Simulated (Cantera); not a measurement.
Input (Python, Cantera):

```python
import numpy as np
import cantera as ct

gas = ct.Solution("gri30.yaml")
gas.TPX = 623, 34000, {'C2H4': 1, 'O2': 2, 'N2': 7.52}
inlet = ct.Reservoir(gas, clone=True)
gas.equilibrate("HP")  # start burning
reactor = ct.IdealGasConstPressureReactor(gas, energy="on", clone=False)
exhaust = ct.Reservoir(gas, clone=True)
tau = [0.2, 0.098, 0.048, 0.023, 0.012, 0.0056, 0.0028, 0.0014, 0.00066, 0.00033, 0.00016, 7.8e-05, 3.8e-05][0]
for a, b in ((inlet, reactor), (reactor, exhaust)):
    ct.MassFlowController(a, b, mdot=lambda t: reactor.mass / tau)
net = ct.ReactorNet([reactor])
show = ['C2H4', 'O2', 'H2O2', 'C2H', 'OH', 'CH3', 'C2H6']

rows = []
print(f"{'tau/s':>10s}{'T/K':>9s}" + "".join(f"{s:>11s}" for s in show))
for tau in [0.2, 0.098, 0.048, 0.023, 0.012, 0.0056, 0.0028, 0.0014, 0.00066, 0.00033, 0.00016, 7.8e-05, 3.8e-05]:
    net.initial_time = 0.0
    net.advance(30 * tau)
    before = gas.X
    net.advance(40 * tau)
    drift = np.max(np.abs(gas.X - before) / (gas.X + 1e-9))
    rows.append([gas.T, *gas[show].X, drift])
    print(f"{tau:10.3e}{gas.T:9.1f}" + "".join(f"{x:11.3e}" for x in gas[show].X))
```

It prints:

```
     tau/s      T/K       C2H4         O2       H2O2        C2H         OH        CH3       C2H6
 2.000e-01   2369.0  9.068e-07  2.957e-04  6.662e-09  7.630e-08  2.945e-03  1.326e-06  6.159e-13
 9.800e-02   2359.3  1.683e-06  3.801e-04  7.646e-09  1.377e-07  3.264e-03  2.159e-06  1.308e-12
 4.800e-02   2346.2  3.072e-06  5.099e-04  8.958e-09  2.421e-07  3.678e-03  3.373e-06  2.714e-12
 2.300e-02   2329.6  5.689e-06  7.010e-04  1.060e-08  4.282e-07  4.161e-03  5.302e-06  5.781e-12
 1.200e-02   2313.6  9.910e-06  9.237e-04  1.221e-08  7.134e-07  4.583e-03  8.092e-06  1.176e-11
 5.600e-03   2295.2  1.946e-05  1.263e-03  1.421e-08  1.327e-06  5.003e-03  1.399e-05  2.983e-11
 2.800e-03   2279.7  3.699e-05  1.694e-03  1.624e-08  2.395e-06  5.275e-03  2.431e-05  7.908e-11
 1.400e-03   2264.5  7.243e-05  2.373e-03  1.896e-08  4.404e-06  5.431e-03  4.415e-05  2.403e-10
 6.600e-04   2243.9  1.557e-04  3.726e-03  2.456e-08  8.511e-06  5.476e-03  8.702e-05  9.294e-10
 3.300e-04   2213.0  3.297e-04  6.185e-03  3.740e-08  1.503e-05  5.392e-03  1.645e-04  3.706e-09
 1.600e-04   2150.8  7.904e-04  1.158e-02  7.871e-08  2.448e-05  5.062e-03  3.243e-04  1.994e-08
 7.800e-05   1998.3  2.580e-03  2.602e-02  2.668e-07  2.907e-05  3.895e-03  7.205e-04  2.565e-07
 3.800e-05    623.0  9.506e-02  1.901e-01 -3.326e-18 -2.667e-38 -1.730e-22 -4.823e-19 -2.514e-18
```

Model: GRI-Mech 3.0 (53 species, 325 reactions), integrated in Cantera. GRI-Mech 3.0 was tuned for natural gas; its chemistry of ethylene as a main component is partial and can be far from experiment.
